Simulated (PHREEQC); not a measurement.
Part of a PHREEQC output (ion-association model, wateq4f.dat) (species under 1e-09 mol/kgw left out):

```
Initial solution 1.

-----------------------------Solution composition------------------------------

	Elements           Molality       Moles

	Al                2.400e-03   2.400e-03
	C(4)              2.500e-05   2.500e-05
	Mg                4.800e-02   4.800e-02
	Na                4.025e-03   4.025e-03
	S(6)              5.360e-02   5.360e-02

----------------------------Description of solution----------------------------

                                       pH  =   4.891      Charge balance
                                       pe  =   4.000
                        Activity of water  =   0.999
                 Ionic strength (mol/kgw)  =   1.200e-01
                       Mass of water (kg)  =   1.000e+00
                 Total alkalinity (eq/kg)  =   2.500e-05
                       Total CO2 (mol/kg)  =   2.500e-05
                       Temperature (°C)  =  15.00
                  Electrical balance (eq)  =   2.082e-17
 Percent error, 100*(Cat-|An|)/(Cat+|An|)  =   0.00
                               Iterations  =  12
                                  Total H  = 1.110125e+02
                                  Total O  = 5.572072e+01

----------------------------Distribution of species----------------------------

                                               Log       Log       Log    mole V
   Species          Molality    Activity  Molality  Activity     Gamma  cm³/mol

   H+              1.568e-05   1.286e-05    -4.805    -4.891    -0.086      0.00
   H2O             5.551e+01   9.986e-01     1.744    -0.001     0.000     18.03
Al            2.400e-03
   AlSO4+          1.591e-03   1.220e-03    -2.798    -2.914    -0.115     (0)
   Al(SO4)2-       5.172e-04   3.968e-04    -3.286    -3.401    -0.115     (0)
   Al+3            2.434e-04   4.090e-05    -3.614    -4.388    -0.775     (0)
   AlOH+2          4.381e-05   1.623e-05    -4.358    -4.790    -0.431     (0)
   Al(OH)2+        5.008e-06   3.907e-06    -5.300    -5.408    -0.108     (0)
   Al(OH)3         1.977e-08   2.032e-08    -7.704    -7.692     0.012     (0)
   AlHSO4+2        3.590e-09   1.291e-09    -8.445    -8.889    -0.444     (0)
   Al(OH)4-        3.485e-09   2.674e-09    -8.458    -8.573    -0.115     (0)
C(4)          2.500e-05
   CO2             2.395e-05   2.462e-05    -4.621    -4.609     0.012     (0)
   HCO3-           9.340e-07   7.287e-07    -6.030    -6.137    -0.108     (0)
   MgHCO3+         1.179e-07   8.948e-08    -6.929    -7.048    -0.120     (0)
   NaHCO3          1.184e-09   1.217e-09    -8.927    -8.915     0.012     (0)
Mg            4.800e-02
   Mg+2            2.754e-02   1.086e-02    -1.560    -1.964    -0.404     (0)
   MgSO4           2.046e-02   2.103e-02    -1.689    -1.677     0.012     (0)
   MgHCO3+         1.179e-07   8.948e-08    -6.929    -7.048    -0.120     (0)
   MgOH+           1.514e-09   1.202e-09    -8.820    -8.920    -0.100     (0)
Na            4.025e-03
   Na+             3.832e-03   2.971e-03    -2.417    -2.527    -0.111     (0)
   NaSO4-          1.928e-04   1.504e-04    -3.715    -3.823    -0.108     (0)
   NaHCO3          1.184e-09   1.217e-09    -8.927    -8.915     0.012     (0)
S(6)          5.360e-02
   SO4-2           3.031e-02   1.079e-02    -1.518    -1.967    -0.449     (0)
   MgSO4           2.046e-02   2.103e-02    -1.689    -1.677     0.012     (0)
   AlSO4+          1.591e-03   1.220e-03    -2.798    -2.914    -0.115     (0)
   Al(SO4)2-       5.172e-04   3.968e-04    -3.286    -3.401    -0.115     (0)
   NaSO4-          1.928e-04   1.504e-04    -3.715    -3.823    -0.108     (0)
   HSO4-           1.427e-05   1.095e-05    -4.846    -4.961    -0.115     (0)
   AlHSO4+2        3.590e-09   1.291e-09    -8.445    -8.889    -0.444     (0)

------------------------------Saturation indices-------------------------------

  Phase               SI** log IAP   log K(288 K,   1 atm)

  Al(OH)3(a)       -1.19     10.28   11.47  Al(OH)3
  Basaluminite      6.68     29.38   22.70  Al4(OH)10SO4
  Boehmite          0.98     10.28    9.30  AlOOH
  Brucite          -9.71      7.82   17.53  Mg(OH)2
  CO2(g)           -3.27     -4.61   -1.34  CO2
  Diaspore          2.78     10.28    7.51  AlOOH
  Epsomite         -1.72     -3.94   -2.21  MgSO4:7H2O
  Gibbsite          1.59     10.28    8.69  Al(OH)3
  H2(g)           -17.78    -20.89   -3.11  H2
  H2O(g)           -1.78     -0.00    1.78  H2O
  Jurbanite         1.76     -1.47   -3.23  AlOHSO4
  Magnesite        -5.77    -13.64   -7.87  MgCO3
  Mirabilite       -5.43     -7.03   -1.60  Na2SO4:10H2O
  Nahcolite        -8.02     -8.66   -0.64  NaHCO3
  Natron          -15.02    -16.74   -1.71  Na2CO3:10H2O
  O2(g)           -51.13    -53.95   -2.81  O2
  Thenardite       -6.86     -7.02   -0.16  Na2SO4
  Thermonatrite   -16.93    -16.73    0.20  Na2CO3:H2O
  Trona           -25.06    -25.40   -0.34  NaHCO3:Na2CO3:2H2O

**For a gas, SI = log10(fugacity). Fugacity = pressure * phi / 1 atm.
  For ideal gases, phi = 1.
```

What share of the C does its main species hold, and what mean charge does dissolved C carry?

CO2 holds 96 % of the C; over all its species the charge per C is -0.03.

This is a speciation only: nothing precipitates in the calculation. The solution is supersaturated, for example in Boehmite (slow to form), Gibbsite (slow to form), so a real one may precipitate; this is no full list. Rows of some solids may be left out of the saturation table. The pe isn't typed and stays at its default of 4, so the indices of metals, sulfur and redox gases mean little. Solids whose constants lack an enthalpy keep their 25 °C log K in the table.
